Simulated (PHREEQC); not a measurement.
Part of a PHREEQC output (ion-association model, phreeqc.dat) (species under 1e-09 mol/kgw left out):

```
Initial solution 1.

-----------------------------Solution composition------------------------------

	Elements           Molality       Moles

	Cl                8.038e-03   8.038e-03
	S(-2)             2.600e-04   2.600e-04
	Zn                6.900e-05   6.900e-05

----------------------------Description of solution----------------------------

                                       pH  =   2.139      Charge balance
                                       pe  =   4.000
    Specific Conductance (µS/cm,  25°C)  = 3170
                        Density (g/cm³)  =   0.99720
                               Volume (L)  =   1.00312
                        Activity of water  =   1.000
                 Ionic strength (mol/kgw)  =   8.104e-03
                       Mass of water (kg)  =   1.000e+00
                 Total alkalinity (eq/kg)  =  -7.900e-03
                       Temperature (°C)  =  25.00
                  Electrical balance (eq)  =   9.558e-13
 Percent error, 100*(Cat-|An|)/(Cat+|An|)  =   0.00
                               Iterations  =   9
                                  Total H  = 1.110209e+02
                                  Total O  = 5.550622e+01

----------------------------Distribution of species----------------------------

                                               Log       Log       Log    mole V
   Species          Molality    Activity  Molality  Activity     Gamma  cm³/mol

   H+              7.901e-03   7.268e-03    -2.102    -2.139    -0.036      0.00
   H2O             5.551e+01   9.997e-01     1.744    -0.000     0.000     18.07
Cl            8.038e-03
   Cl-             8.037e-03   7.307e-03    -2.095    -2.136    -0.041     18.13
   ZnCl+           1.007e-06   9.159e-07    -5.997    -6.038    -0.041    -13.88
   ZnCl2           6.996e-09   7.009e-09    -8.155    -8.154     0.001    102.03
S(-2)         2.600e-04
   H2S             2.586e-04   2.591e-04    -3.587    -3.586     0.001     37.16
   Zn(HS)2         6.731e-07   6.744e-07    -6.172    -6.171     0.001     (0)
   HS-             4.488e-09   4.078e-09    -8.348    -8.390    -0.042     20.66
Zn            6.900e-05
   Zn+2            6.731e-05   4.657e-05    -4.172    -4.332    -0.160    -25.18
   ZnCl+           1.007e-06   9.159e-07    -5.997    -6.038    -0.041    -13.88
   Zn(HS)2         6.731e-07   6.744e-07    -6.172    -6.171     0.001     (0)
   ZnCl2           6.996e-09   7.009e-09    -8.155    -8.154     0.001    102.03

------------------------------Saturation indices-------------------------------

  Phase               SI** log IAP   log K(298 K,   1 atm)

  H2(g)           -12.33    -15.43   -3.10  H2
  H2O(g)           -1.50     -0.00    1.50  H2O
  H2S(g)           -2.54    -10.53   -7.99  H2S
  O2(g)           -58.63    -61.53   -2.89  O2
  Sphalerite        1.04    -10.58  -11.62  ZnS
  Sulfur            3.81      8.69    4.88  S
  Zn(OH)2(e)      -11.56     -0.06   11.50  Zn(OH)2

**For a gas, SI = log10(fugacity). Fugacity = pressure * phi / 1 atm.
  For ideal gases, phi = 1.
```

Task: What share of the Zn does its main species hold, and what mean charge does dissolved Zn carry?

Result: Zn+2 holds 98 % of the Zn; over all its species the charge per Zn is 1.97.

This is a speciation only: nothing precipitates in the calculation. The solution is supersaturated, for example in Sphalerite (slow to form), so a real one may precipitate; this is no full list. Rows of some solids may be left out of the saturation table. The pe isn't typed and stays at its default of 4, so the indices of metals, sulfur and redox gases mean little.
